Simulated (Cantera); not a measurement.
Charge: 1 mol Si, 0.0025 mol O2, 83 mol H2.

Method: chemical equilibrium by Gibbs-energy minimisation in Cantera with the NASA 1993 tables (ideal gas, pure condensed phases). Candidate condensed phases: H2O, Si, SiO2; 18 gas species. Mutual solubility and eutectic melting of coexisting phases are not modelled. The tables hold silica as quartz up to 1696 K and as liquid above; real silica turns to tridymite and cristobalite and melts near 1996 K. Rates play no part.

Problem. What condenses at these points (T in K, P in Pa): (1698, 22); (1098, 320); (1698, 1.5); (1248, 320); (1198, 320); (1248, 0.10)?

Solution. 
| T (K) | P in Pa | condensed phases | Si condensed (%) |
|---|---|---|---|
| 1698 | 22 | Si | 73.5 |
| 1098 | 320 | Si + SiO2 | 99.9 |
| 1698 | 1.5 | gas only | 0.0 |
| 1248 | 320 | Si | 99.5 |
| 1198 | 320 | Si | 99.5 |
| 1248 | 0.10 | Si | 99.4 |
